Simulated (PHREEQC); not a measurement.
PHREEQC input (ion-association model, wateq4f.dat):

```
SOLUTION 1
  temp 25
  units mmol/kgw
  pH 7 charge
  S(6) 1.48
  Mn(2) 1.48
  Cl 26
  Cu(2) 13
  F 0.07
  Na 0.07
  C(4) 1 CO2(g) -3.4
END
```

Output (species under 1e-08 mol/kgw left out):

```
Initial solution 1.

-----------------------------Solution composition------------------------------

	Elements           Molality       Moles

	C(4)              1.500e-05   1.500e-05  Equilibrium with CO2(g)
	Cl                2.600e-02   2.600e-02
	Cu(2)             1.300e-02   1.300e-02
	F                 7.000e-05   7.000e-05
	Mn(2)             1.480e-03   1.480e-03
	Na                7.000e-05   7.000e-05
	S(6)              1.480e-03   1.480e-03

----------------------------Description of solution----------------------------

                                       pH  =   4.719      Charge balance
                                       pe  =   4.000
                        Activity of water  =   0.999
                 Ionic strength (mol/kgw)  =   4.163e-02
                       Mass of water (kg)  =   1.000e+00
                 Total alkalinity (eq/kg)  =   1.462e-14
                       Total CO2 (mol/kg)  =   1.500e-05
                       Temperature (°C)  =  25.00
                  Electrical balance (eq)  =   2.631e-14
 Percent error, 100*(Cat-|An|)/(Cat+|An|)  =   0.00
                               Iterations  =   9
                                  Total H  = 1.110125e+02
                                  Total O  = 5.551219e+01

----------------------------Distribution of species----------------------------

                                               Log       Log       Log    mole V
   Species          Molality    Activity  Molality  Activity     Gamma  cm³/mol

   H+              2.217e-05   1.909e-05    -4.654    -4.719    -0.065      0.00
   H2O             5.551e+01   9.993e-01     1.744    -0.000     0.000     18.07
C(4)          1.500e-05
   CO2             1.342e-05   1.355e-05    -4.872    -4.868     0.004     (0)
   CuHCO3+         1.154e-06   9.594e-07    -5.938    -6.018    -0.080     (0)
   HCO3-           3.762e-07   3.155e-07    -6.425    -6.501    -0.076     (0)
   CuCO3           2.501e-08   2.525e-08    -7.602    -7.598     0.004     (0)
   MnHCO3+         2.304e-08   1.926e-08    -7.637    -7.715    -0.078     (0)
Cl            2.600e-02
   Cl-             2.551e-02   2.104e-02    -1.593    -1.677    -0.084     (0)
   CuCl+           4.149e-04   3.435e-04    -3.382    -3.464    -0.082     (0)
   MnCl+           7.022e-05   5.869e-05    -4.154    -4.231    -0.078     (0)
   CuCl2           3.844e-06   3.881e-06    -5.415    -5.411     0.004     (0)
   MnCl2           5.338e-07   5.389e-07    -6.273    -6.268     0.004     (0)
Cu(2)         1.300e-02
   Cu+2            1.202e-02   6.067e-03    -1.920    -2.217    -0.297     (0)
   CuSO4           5.328e-04   5.379e-04    -3.273    -3.269     0.004     (0)
   CuCl+           4.149e-04   3.435e-04    -3.382    -3.464    -0.082     (0)
   Cu2(OH)2+2      9.224e-06   4.412e-06    -5.035    -5.355    -0.320     (0)
   CuF+            6.728e-06   5.596e-06    -5.172    -5.252    -0.080     (0)
   CuCl2           3.844e-06   3.881e-06    -5.415    -5.411     0.004     (0)
   CuOH+           3.836e-06   3.175e-06    -5.416    -5.498    -0.082     (0)
   CuHCO3+         1.154e-06   9.594e-07    -5.938    -6.018    -0.080     (0)
   Cu(OH)2         3.440e-07   3.473e-07    -6.464    -6.459     0.004     (0)
   CuCO3           2.501e-08   2.525e-08    -7.602    -7.598     0.004     (0)
F             7.000e-05
   F-              6.154e-05   5.069e-05    -4.211    -4.295    -0.084     (0)
   CuF+            6.728e-06   5.596e-06    -5.172    -5.252    -0.080     (0)
   HF              1.437e-06   1.451e-06    -5.842    -5.838     0.004     (0)
   MnF+            2.873e-07   2.401e-07    -6.542    -6.620    -0.078     (0)
Mn(2)         1.480e-03
   Mn+2            1.357e-03   6.848e-04    -2.868    -3.164    -0.297     (0)
   MnCl+           7.022e-05   5.869e-05    -4.154    -4.231    -0.078     (0)
   MnSO4           5.238e-05   5.288e-05    -4.281    -4.277     0.004     (0)
   MnCl2           5.338e-07   5.389e-07    -6.273    -6.268     0.004     (0)
   MnF+            2.873e-07   2.401e-07    -6.542    -6.620    -0.078     (0)
   MnHCO3+         2.304e-08   1.926e-08    -7.637    -7.715    -0.078     (0)
Na            7.000e-05
   Na+             6.985e-05   5.824e-05    -4.156    -4.235    -0.079     (0)
   NaSO4-          1.511e-07   1.268e-07    -6.821    -6.897    -0.076     (0)
S(6)          1.480e-03
   SO4-2           8.937e-04   4.343e-04    -3.049    -3.362    -0.313     (0)
   CuSO4           5.328e-04   5.379e-04    -3.273    -3.269     0.004     (0)
   MnSO4           5.238e-05   5.288e-05    -4.281    -4.277     0.004     (0)
   HSO4-           9.690e-07   8.061e-07    -6.014    -6.094    -0.080     (0)
   NaSO4-          1.511e-07   1.268e-07    -6.821    -6.897    -0.076     (0)

------------------------------Saturation indices-------------------------------

  Phase               SI** log IAP   log K(298 K,   1 atm)

  Antlerite         0.57      8.86    8.29  Cu3(OH)4SO4
  Atacamite         0.71      8.05    7.34  Cu2(OH)3Cl
  Azurite          -4.53     -0.78    3.75  Cu3(OH)2(CO3)2
  Birnessite      -19.89     23.71   43.60  MnO2
  Brochantite       0.74     16.08   15.34  Cu4(OH)6SO4
  Chalcanthite     -2.94     -5.58   -2.64  CuSO4:5H2O
  CO2(g)           -3.40     -4.87   -1.47  CO2
  Cu(OH)2          -1.42      7.22    8.64  Cu(OH)2
  CuCO3            -4.70    -14.33   -9.63  CuCO3
  CuF2            -10.19    -10.81   -0.62  CuF2
  CuF2:2H2O        -6.26    -10.81   -4.55  CuF2:2H2O
  CuOCuSO4         -9.89      1.64   11.53  CuO:CuSO4
  CuSO4            -8.59     -5.58    3.01  CuSO4
  H2(g)           -17.44    -20.59   -3.15  H2
  H2O(g)           -1.51     -0.00    1.51  H2O
  Halite           -7.49     -5.91    1.58  NaCl
  Hausmannite     -24.77     36.26   61.03  Mn3O4
  Langite          -0.71     16.08   16.79  Cu4(OH)6SO4:H2O
  Malachite        -1.93      3.22    5.15  Cu2(OH)2CO3
  Manganite       -10.35     14.99   25.34  MnOOH
  Melanothallite   -9.30     -5.57    3.73  CuCl2
  Mirabilite      -10.72    -11.83   -1.11  Na2SO4:10H2O
  MnCl2:4H2O       -9.23     -6.52    2.71  MnCl2:4H2O
  MnSO4            -9.20     -6.53    2.67  MnSO4
  Nahcolite       -10.19    -10.74   -0.55  NaHCO3
  Natron          -19.27    -20.58   -1.31  Na2CO3:10H2O
  Nsutite         -18.85     23.71   42.56  MnO2
  O2(g)           -48.31    -51.20   -2.89  O2
  Pyrochroite      -8.93      6.27   15.20  Mn(OH)2
  Pyrolusite      -17.67     23.71   41.38  MnO2
  Rhodochrosite    -4.15    -15.28  -11.13  MnCO3
  Rhodochrosite(d)  -4.89    -15.28  -10.39  MnCO3
  Tenorite         -0.40      7.22    7.62  CuO
  Thenardite      -11.65    -11.83   -0.18  Na2SO4
  Thermonatrite   -20.71    -20.58    0.12  Na2CO3:H2O
  Trona           -30.52    -31.32   -0.80  NaHCO3:Na2CO3:2H2O

**For a gas, SI = log10(fugacity). Fugacity = pressure * phi / 1 atm.
  For ideal gases, phi = 1.
```

No solid was allowed to form. The solution is supersaturated, for example in Atacamite, Antlerite, so a real one may precipitate; this is no full list. Rows of some solids may be left out of the saturation table. The pe isn't typed and stays at its default of 4, so the indices of metals, sulfur and redox gases mean little.
